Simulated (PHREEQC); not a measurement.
Make-up at 20 °C: 0.16 mol/kgw NaHSO4, 0.014 mol/kgw K2HPO4 and 0.27 mol/kgw KCl. Closed to the air; pH follows from the charge balance.

Model: ion-association model, phreeqc.dat, run in PHREEQC.

**Question.** Give the saturation index SI = log(IAP/K) of Halite (NaCl), Sylvite (KCl), before anything precipitates. Which could form?

**Answer.** Halite -3.29; Sylvite -2.38. All of them are undersaturated. (pH 1.31.)
